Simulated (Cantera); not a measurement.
A closed system holds: 1 mol Si, a varied amount of HBr, equilibrated at 1598.15 K and 0.133 bar.

Method: chemical equilibrium by Gibbs-energy minimisation in Cantera with the NASA 1993 tables (ideal gas, pure condensed phases). Candidate condensed phases: Br2, Si; 19 gas species. Equilibrium is a limit: real reactors are often held back by kinetics, nucleation or transport.

Which condensed phases are stable at each of these points (n(HBr) (mol)): 1, 1.5, 1.9, 2.4, 2.9, 3.3, 3.8, 4.3, 4.7, 5.2, 5.6, 6.1?


| n(HBr) (mol) | condensed phases | Si condensed (%) |
|---|---|---|
| 1 | Si(s) | 63.0 |
| 1.5 | Si(s) | 44.6 |
| 1.9 | Si(s) | 29.8 |
| 2.4 | Si(s) | 11.3 |
| 2.9 | gas only | 0.0 |
| 3.3 | gas only | 0.0 |
| 3.8 | gas only | 0.0 |
| 4.3 | gas only | 0.0 |
| 4.7 | gas only | 0.0 |
| 5.2 | gas only | 0.0 |
| 5.6 | gas only | 0.0 |
| 6.1 | gas only | 0.0 |

From 1 mol HBr to 2.4 mol HBr the condensed part is Si(s). From 2.9 mol HBr to 6.1 mol HBr nothing is condensed.
